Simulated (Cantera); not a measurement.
An isothermal, constant-pressure homogeneous reactor starts with 19.2 % CH₄, 80.8 % H₂O, at 2125 K and 0.987 atm.

Model: GRI-Mech 3.0 (53 species, 325 reactions), integrated in Cantera.

x: mole fraction; the columns are a selection and need not sum to one.

| t (s) | x CH₄ | x H₂O | x O₂ | x CH₂CO | x H₂O₂ | x C₂H | x CO |
|---|---|---|---|---|---|---|---|
| 5.00e-5 | 0.0580 | 0.701 | 1.37e-6 | 0.000225 | 3.13e-9 | 8.19e-6 | 0.0102 |
| 0.000123 | 0.0266 | 0.654 | 1.33e-6 | 0.000263 | 2.78e-9 | 1.01e-5 | 0.0208 |
| 0.000303 | 0.0131 | 0.602 | … | 0.000215 | 2.42e-9 | 9.12e-6 | 0.0373 |
| 0.000745 | 0.00903 | 0.535 | … | 0.000118 | 1.64e-9 | 5.41e-6 | 0.0620 |
| 0.00183 | 0.00556 | 0.469 | … | 3.96e-5 | 1.05e-9 | 1.92e-6 | 0.0923 |
| 0.00451 | 0.00153 | 0.429 | 4.53e-7 | 4.47e-6 | 7.78e-10 | 2.19e-7 | 0.113 |
| 0.0111 | 1.55e-5 | 0.421 | 4.55e-7 | 1.50e-8 | 7.73e-10 | 6.57e-10 | 0.116 |
| 0.0273 | 4.47e-10 | 0.421 | 4.63e-7 | <1e-12 | 7.87e-10 | <1e-12 | 0.116 |
| 0.0671 | 4.42e-10 | 0.421 | 4.63e-7 | <1e-12 | 7.87e-10 | <1e-12 | 0.116 |
| 0.165 | 4.42e-10 | 0.421 | 4.63e-7 | <1e-12 | 7.87e-10 | <1e-12 | 0.116 |
| 0.406 | 4.42e-10 | 0.421 | 4.63e-7 | <1e-12 | 7.87e-10 | <1e-12 | 0.116 |
| 1.00 | 4.42e-10 | 0.421 | 4.63e-7 | <1e-12 | 7.87e-10 | <1e-12 | 0.116 |

### Question
Some entries are withheld; supply them.

### Answer

- 0.000303, x O₂: 1.12e-6
- 0.000745, x O₂: 8.08e-7
- 0.00183, x O₂: 5.67e-7
